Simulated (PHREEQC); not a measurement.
**Buffer**

A solution holds 36 mmol/kgw KH2PO4, 0.14 mmol/kgw Na2CO3 and 4.2 mmol/kgw KCl, at 25 °C. Closed to the air; pH follows from the charge balance.

All values are PHREEQC results (ion-association model, phreeqc.dat), not measurements.

No solid was allowed to form.

Problem. What pH, ionic strength does the model give?

Solution. pH 4.93; ionic strength 0.0408 mol/kgw.

Problem. In which forms is C present?

Solution. CO2 96 %, HCO3- 4.4 % of the C.

Complexes and solids missing from the database can't appear.
